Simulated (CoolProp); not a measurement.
A simple Rankine cycle with diethyl ether: condensing at 305.15 K, boiler at 0.438 MPa, turbine inlet 358.4 K, turbine efficiency 0.75, pump efficiency 0.8, no recuperator. Each further row changes one setting.

The numbers come from the reference Helmholtz-energy equation of state, Thol 2014 in CoolProp.

```csv
case,thermal efficiency (%),net work (kJ/kg),heat in (kJ/kg),turbine exit temperature (K),volume ratio over the turbine
as stated,9.2,40.5,440,327.5,4.74
turbine inlet 378.4 K,9.1,43.7,481,348.4,4.67
condensing temperature 297.15 K,10.5,48.2,459,322.4,6.34
boiler pressure 0.307 MPa,7.3,32.4,447,335.7,3.27
turbine efficiency 0.65,8.0,35.0,440,330.6,4.79
```
